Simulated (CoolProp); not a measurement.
The fluid at 298.15 K and 0.253 MPa is throttled through a valve to 0.145 MPa with no heat exchange. The same conditions are run with several fluids, on thermodynamics alone (safety and materials aside).

Values from CoolProp's reference Helmholtz-energy equation of state of each fluid (cyclopentane: Gedanitz 2015; isopentane: Lemmon 2006; p-xylene: Zhou 2012; n-decane: Lemmon 2006; R365MFC: Lemmon 2016).

```json
[
 {"fluid": "cyclopentane", "temperature change (K)": "+0.0", "final density (kg/m³)": "…"},
 {"fluid": "isopentane", "temperature change (K)": "+0.0", "final density (kg/m³)": "…"},
 {"fluid": "p-xylene", "temperature change (K)": "…", "final density (kg/m³)": "857"},
 {"fluid": "n-decane", "temperature change (K)": "+0.0", "final density (kg/m³)": "…"},
 {"fluid": "R365MFC", "temperature change (K)": "+0.0", "final density (kg/m³)": "…"}
]
```

Question: What belongs in the gaps?

Answer: 
- cyclopentane, final density (kg/m³): 740
- isopentane, final density (kg/m³): 615
- p-xylene, temperature change (K): +0.1
- n-decane, final density (kg/m³): 727
- R365MFC, final density (kg/m³): 1260
